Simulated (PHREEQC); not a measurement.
PHREEQC input (ion-association model, phreeqc.dat):

```
SOLUTION 1
  temp 25
  units mol/kgw
  pH 7 charge
  Cl 0.0074
  Pb 0.0037
  N(5) 0.00032
  Na 0.00032
END
```

Output (species under 1e-08 mol/kgw left out):

```
Initial solution 1.

-----------------------------Solution composition------------------------------

	Elements           Molality       Moles

	Cl                7.400e-03   7.400e-03
	N(5)              3.200e-04   3.200e-04
	Na                3.200e-04   3.200e-04
	Pb                3.700e-03   3.700e-03

----------------------------Description of solution----------------------------

                                       pH  =   5.174      Charge balance
                                       pe  =   4.000
    Specific Conductance (µS/cm,  25°C)  = 906
                        Density (g/cm³)  =   0.99801
                               Volume (L)  =   1.00306
                        Activity of water  =   1.000
                 Ionic strength (mol/kgw)  =   1.026e-02
                       Mass of water (kg)  =   1.000e+00
                 Total alkalinity (eq/kg)  =   3.551e-14
                       Temperature (°C)  =  25.00
                  Electrical balance (eq)  =   4.173e-13
 Percent error, 100*(Cat-|An|)/(Cat+|An|)  =   0.00
                               Iterations  =   7
                                  Total H  = 1.110124e+02
                                  Total O  = 5.550718e+01

----------------------------Distribution of species----------------------------

                                               Log       Log       Log    mole V
   Species          Molality    Activity  Molality  Activity     Gamma  cm³/mol

   H+              7.342e-06   6.700e-06    -5.134    -5.174    -0.040      0.00
   H2O             5.551e+01   9.998e-01     1.744    -0.000     0.000     18.07
Cl            7.400e-03
   Cl-             6.832e-03   6.146e-03    -2.165    -2.211    -0.046     18.14
   PbCl+           5.581e-04   5.027e-04    -3.253    -3.299    -0.045      8.00
   PbCl2           4.886e-06   4.897e-06    -5.311    -5.310     0.001     34.97
   PbCl3-          2.654e-08   2.391e-08    -7.576    -7.621    -0.045     66.02
N(5)          3.200e-04
   NO3-            3.106e-04   2.788e-04    -3.508    -3.555    -0.047     29.56
   PbNO3+          9.403e-06   8.471e-06    -5.027    -5.072    -0.045     (0)
Na            3.200e-04
   Na+             3.200e-04   2.887e-04    -3.495    -3.540    -0.045     -1.38
Pb            3.700e-03
   Pb+2            3.120e-03   2.054e-03    -2.506    -2.687    -0.181    -15.33
   PbCl+           5.581e-04   5.027e-04    -3.253    -3.299    -0.045      8.00
   PbNO3+          9.403e-06   8.471e-06    -5.027    -5.072    -0.045     (0)
   PbOH+           6.636e-06   5.978e-06    -5.178    -5.223    -0.045     (0)
   PbCl2           4.886e-06   4.897e-06    -5.311    -5.310     0.001     34.97
   Pb2OH+3         7.037e-07   2.750e-07    -6.153    -6.561    -0.408     (0)
   PbCl3-          2.654e-08   2.391e-08    -7.576    -7.621    -0.045     66.02

------------------------------Saturation indices-------------------------------

  Phase               SI** log IAP   log K(298 K,   1 atm)

  H2(g)           -18.40    -21.50   -3.10  H2
  H2O(g)           -1.50     -0.00    1.50  H2O
  Halite           -7.32     -5.75    1.57  NaCl
  O2(g)           -46.49    -49.38   -2.89  O2
  Pb(OH)2          -0.49      7.66    8.15  Pb(OH)2

**For a gas, SI = log10(fugacity). Fugacity = pressure * phi / 1 atm.
  For ideal gases, phi = 1.
```

Precipitation was switched off in this run. Species that the database lacks are ignored. Rows of some solids may be left out of the saturation table. The pe isn't typed and stays at its default of 4, so the indices of metals, sulfur and redox gases mean little. The printed conductance leaves out ions that have no diffusion coefficient in the database.
